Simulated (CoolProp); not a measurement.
The fluid at 298.15 K and 2.16 MPa (liquid) is heated at constant pressure to 350.1 K. The same conditions are run with several fluids, on thermodynamics alone (safety and materials aside).

Computed with CoolProp (reference Helmholtz-energy equation of state of each fluid (ethanol: Schroeder 2014; diethyl ether: Thol 2014; n-decane: Lemmon 2006; hexamethyldisiloxane (MM): Thol 2016; o-xylene: Zhou 2012)).

Problem. Rank ethanol, diethyl ether, n-decane, hexamethyldisiloxane (MM), o-xylene by heat (kJ/kg), highest first.

Solution. ethanol (138), diethyl ether (126), n-decane (119), hexamethyldisiloxane (MM) (102), o-xylene (95.8)

| fluid | final density (kg/m³) |
|---|---|
| ethanol | 740 |
| diethyl ether | 647 |
| n-decane | 688 |
| hexamethyldisiloxane (MM) | 708 |
| o-xylene | 833 |
